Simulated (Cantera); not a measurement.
Feed: 1 mol FeS₂, 0.28 mol H₂S, a varied amount of H₂O, held at 0.320 bar.

Cantera equilibrium calculation (NASA polynomials, part measured and part estimated; ideal gas, pure solids and liquids). Candidate condensed phases: Fe, FeO, Fe(OH)₂, Fe(OH)₃, FeS, FeSO₄, FeS₂, Fe₂O₃, Fe₂(SO₄)₃, Fe₃O₄, H₂O, H₂SO₄, S; 22 gas species. Metal and sulfide melt together well below either melting point, which pure phases cannot show. Mutual solubility and eutectic melting of coexisting phases are not modelled. The tables' stoichiometric FeO is somewhat more stable than real wüstite, so its field is too wide. FeO, FeS: taken at fixed stoichiometry. Kinetics and transport are ignored.

Stable condensed phases, one row left out:

```
T in K \ n(H₂O) in mol
         0.65 0.83    1  1.3  1.7  2.1  2.7  3.4  4.3  5.5  6.9
   1625     A    A    A    A    A    A    A    A    A    A    B
   1525     A    A    A    A    A    A    A    A    A    A    A
   1425     A    A    A    A    A    A    A    A    A    A    A
   1325     A    A    A    A    A    A    A    A    A    A    A
   1225     A    A    A    A    A    A    A    A    A    A    A
   1125     A    A    A    A    A    A    A    A    A    A    A
    925     C    C    C    C    C    C    A    A    A    A    A
    825     D    D    D    D    D    D    C    C    C    C    C
    725     D    D    D    D    D    D    D    D    D    D    D
```

A: FeS; B: FeO + FeS; C: FeS + FeS₂; D: FeS₂.

Problem. Give the row for 1025 K.

Solution. 0.65: FeS; 0.83: FeS; 1: FeS; 1.3: FeS; 1.7: FeS; 2.1: FeS; 2.7: FeS; 3.4: FeS; 4.3: FeS; 5.5: FeS; 6.9: FeS.
